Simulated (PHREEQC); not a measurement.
Acid rinse or clean: an equilibrium model

A solution holds 0.012 mol/kgw H2SO4, 3.1e-05 mol/kgw NiCl2 and 0.04 mol/kgw CuCl2, at 69 °C. Closed to the air; pH follows from the charge balance.

Model: ion-association model, wateq4f.dat, run in PHREEQC.

Q: Give the saturation index SI = log(IAP/K) of Atacamite (Cu2(OH)3Cl), Cu(OH)2 (Cu(OH)2), Chalcanthite (CuSO4:5H2O), Morenosite (NiSO4:7H2O), Tenorite (CuO), before anything precipitates. Which could form?

A: Atacamite -5.42; Cu(OH)2 -5.56; Chalcanthite -2.49; Morenosite -5.94; Tenorite -4.54. All of them are undersaturated. (pH 1.84.)

Constants without temperature data keep their 25 °C values here.

A positive SI says that a solid can form, not how fast.
